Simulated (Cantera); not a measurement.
Input (Python, Cantera) and output of one run.

```python
import numpy as np
import cantera as ct

gas_names = [...]  # 123 gases of nasa_gas.yaml made of C, H, O, Si
cond_names = """
    C(gr) C6H6(L) C7H8(L) C8H18(L),n-octa H2O(s) H2O(L) Si(cr) Si(L) SiC(b) SiO2(Lqz) SiO2(hqz) SiO2(L)
""".split()


# ... load() reads the species with a 1 bar reference pressure and builds the phases ...
atoms = {
    'TEOS': {'Si': 1, 'C': 8, 'H': 20, 'O': 4},
    'CO2': {'C': 1, 'O': 2},
}
top_T = {'C(gr)': 4500, 'SiC(b)': 3050}  # K; cautious upper limits of use, not melting points


# ... equilibrate(T, P, feed) seeds the gas with the atoms and calls Mixture.equilibrate('TP', solver="vcs", rtol=1e-11, max_steps=5000) ...
results = []
P = 100000  # Pa
for T in [1225, 1275, 1325, 1375, 1425, 1475, 1525, 1575, 1625, 1675, 1725, 1775, 1825]:
    for m in [0.23, 0.34, 0.51, 0.77, 1.2, 1.7, 2.6, 3.9]:
        feed = {'TEOS': 1, 'CO2': m}  # mol
        mix = equilibrate(T, P, feed)
        results.append((T, P, feed, dict(zip(mix.species_names, mix.species_moles))))

for T, P, feed, n in results:
    print(f"{T:7g} {feed['CO2']:10.4g}  " + (" + ".join(c for c in cond_names if n.get(c, 0) > 1e-12) or "gas only"))
```

Result:

```
   1225       0.23  C(gr) + SiO2(hqz)
   1225       0.34  C(gr) + SiO2(hqz)
   1225       0.51  C(gr) + SiO2(hqz)
   1225       0.77  C(gr) + SiO2(hqz)
   1225        1.2  C(gr) + SiO2(hqz)
   1225        1.7  C(gr) + SiO2(hqz)
   1225        2.6  C(gr) + SiO2(hqz)
   1225        3.9  C(gr) + SiO2(hqz)
   1275       0.23  C(gr) + SiO2(hqz)
   1275       0.34  C(gr) + SiO2(hqz)
   1275       0.51  C(gr) + SiO2(hqz)
   1275       0.77  C(gr) + SiO2(hqz)
   1275        1.2  C(gr) + SiO2(hqz)
   1275        1.7  C(gr) + SiO2(hqz)
   1275        2.6  C(gr) + SiO2(hqz)
   1275        3.9  C(gr) + SiO2(hqz)
   1325       0.23  C(gr) + SiO2(hqz)
   1325       0.34  C(gr) + SiO2(hqz)
   1325       0.51  C(gr) + SiO2(hqz)
   1325       0.77  C(gr) + SiO2(hqz)
   1325        1.2  C(gr) + SiO2(hqz)
   1325        1.7  C(gr) + SiO2(hqz)
   1325        2.6  C(gr) + SiO2(hqz)
   1325        3.9  C(gr) + SiO2(hqz)
   1375       0.23  C(gr) + SiO2(hqz)
   1375       0.34  C(gr) + SiO2(hqz)
   1375       0.51  C(gr) + SiO2(hqz)
   1375       0.77  C(gr) + SiO2(hqz)
   1375        1.2  C(gr) + SiO2(hqz)
   1375        1.7  C(gr) + SiO2(hqz)
   1375        2.6  C(gr) + SiO2(hqz)
   1375        3.9  C(gr) + SiO2(hqz)
   1425       0.23  C(gr) + SiO2(hqz)
   1425       0.34  C(gr) + SiO2(hqz)
   1425       0.51  C(gr) + SiO2(hqz)
   1425       0.77  C(gr) + SiO2(hqz)
   1425        1.2  C(gr) + SiO2(hqz)
   1425        1.7  C(gr) + SiO2(hqz)
   1425        2.6  C(gr) + SiO2(hqz)
   1425        3.9  C(gr) + SiO2(hqz)
   1475       0.23  C(gr) + SiO2(hqz)
   1475       0.34  C(gr) + SiO2(hqz)
   1475       0.51  C(gr) + SiO2(hqz)
   1475       0.77  C(gr) + SiO2(hqz)
   1475        1.2  C(gr) + SiO2(hqz)
   1475        1.7  C(gr) + SiO2(hqz)
   1475        2.6  C(gr) + SiO2(hqz)
   1475        3.9  C(gr) + SiO2(hqz)
   1525       0.23  C(gr) + SiO2(hqz)
   1525       0.34  C(gr) + SiO2(hqz)
   1525       0.51  C(gr) + SiO2(hqz)
   1525       0.77  C(gr) + SiO2(hqz)
   1525        1.2  C(gr) + SiO2(hqz)
   1525        1.7  C(gr) + SiO2(hqz)
   1525        2.6  C(gr) + SiO2(hqz)
   1525        3.9  C(gr) + SiO2(hqz)
   1575       0.23  C(gr) + SiO2(hqz)
   1575       0.34  C(gr) + SiO2(hqz)
   1575       0.51  C(gr) + SiO2(hqz)
   1575       0.77  C(gr) + SiO2(hqz)
   1575        1.2  C(gr) + SiO2(hqz)
   1575        1.7  C(gr) + SiO2(hqz)
   1575        2.6  C(gr) + SiO2(hqz)
   1575        3.9  C(gr) + SiO2(hqz)
   1625       0.23  C(gr) + SiO2(hqz)
   1625       0.34  C(gr) + SiO2(hqz)
   1625       0.51  C(gr) + SiO2(hqz)
   1625       0.77  C(gr) + SiO2(hqz)
   1625        1.2  C(gr) + SiO2(hqz)
   1625        1.7  C(gr) + SiO2(hqz)
   1625        2.6  C(gr) + SiO2(hqz)
   1625        3.9  C(gr) + SiO2(hqz)
   1675       0.23  C(gr) + SiC(b) + SiO2(hqz)
   1675       0.34  C(gr) + SiC(b) + SiO2(hqz)
   1675       0.51  C(gr) + SiC(b) + SiO2(hqz)
   1675       0.77  C(gr) + SiC(b) + SiO2(hqz)
   1675        1.2  C(gr) + SiO2(hqz)
   1675        1.7  C(gr) + SiO2(hqz)
   1675        2.6  C(gr) + SiO2(hqz)
   1675        3.9  C(gr) + SiO2(hqz)
   1725       0.23  C(gr) + SiC(b)
   1725       0.34  C(gr) + SiC(b)
   1725       0.51  C(gr) + SiC(b)
   1725       0.77  C(gr) + SiC(b)
   1725        1.2  C(gr) + SiC(b)
   1725        1.7  C(gr) + SiC(b)
   1725        2.6  C(gr) + SiC(b)
   1725        3.9  C(gr) + SiC(b) + SiO2(L)
   1775       0.23  C(gr) + SiC(b)
   1775       0.34  C(gr) + SiC(b)
   1775       0.51  C(gr) + SiC(b)
   1775       0.77  C(gr) + SiC(b)
   1775        1.2  C(gr) + SiC(b)
   1775        1.7  C(gr) + SiC(b)
   1775        2.6  C(gr) + SiC(b)
   1775        3.9  SiC(b) + SiO2(L)
   1825       0.23  C(gr) + SiC(b)
   1825       0.34  C(gr) + SiC(b)
   1825       0.51  C(gr) + SiC(b)
   1825       0.77  C(gr) + SiC(b)
   1825        1.2  C(gr) + SiC(b)
   1825        1.7  C(gr) + SiC(b)
   1825        2.6  C(gr) + SiC(b)
   1825        3.9  SiC(b) + SiO2(L)
```

Equilibrium computed with Cantera from the NASA thermochemical tables; the gas is ideal and each condensed phase is pure. The feed counts by its element totals alone. Mutual solubility and eutectic melting of coexisting phases are not modelled. The tables hold silica as quartz up to 1696 K and as liquid above; real silica turns to tridymite and cristobalite and melts near 1996 K.
